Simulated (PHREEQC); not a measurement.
Predominance of Mn at 25 °C: total Mn 0.0007 mol/kgw, F 0.073, in an inert sodium salt; pH is set by adding NaOH or an inert acid, and the ionic strength runs from 0.32 to 0.47 mol/kgw over the map. No CO2 enters from the air. The second axis is pe, inside the stability field of water, with full redox equilibrium. Only these solids could form: Pyrochroite, Pyrolusite, Manganite, Hausmannite, Bixbyite.  Each point names the form that holds most of the Mn.

Model: ion-association model, wateq4f.dat, run in PHREEQC.

Question: Which form predominates at each of these points? (1) pH 13, pe -8 (Eh -0.47 V); (2) pH 12, pe -3 (Eh -0.18 V); (3) pH 5, pe 6 (Eh 0.35 V); (4) pH 1, pe 16 (Eh 0.95 V); (5) pH 8, pe 11 (Eh 0.65 V); (6) pH 12, pe 7 (Eh 0.41 V); (7) pH 11, pe -6 (Eh -0.35 V).

Answer: (1) Pyrochroite (solid); (2) Hausmannite (solid); (3) Mn+2; (4) Mn+2; (5) Pyrolusite (solid); (6) Pyrolusite (solid); (7) Pyrochroite (solid).

Phases and species missing from the database can't appear, and slow reactions may keep a real system off this map.
